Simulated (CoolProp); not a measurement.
A simple Rankine cycle with acetone: condensing at 319.15 K, boiler at 0.909 MPa, turbine inlet 549 K, turbine efficiency 0.85, pump efficiency 0.8, no recuperator. Each further row changes one setting.

Computed with CoolProp (reference Helmholtz-energy equation of state, Lemmon 2006). It is a short technical equation, of lower accuracy than the large ones.

```
case                             thermal efficiency (%)  net work (kJ/kg)  heat in (kJ/kg)  turbine exit temperature (K)  volume ratio over the turbine
-------------------------------  ----------------------  ----------------  ---------------  ----------------------------  -----------------------------
as stated                                          16.7               148              890                         461.4                           11.4
condensing temperature 311.15 K                    18.1               165              907                         452.0                           15.1
boiler pressure 0.636 MPa                          14.6               131              895                         474.3                           8.02
turbine efficiency 0.75                            14.7               131              890                         471.3                           11.6
```
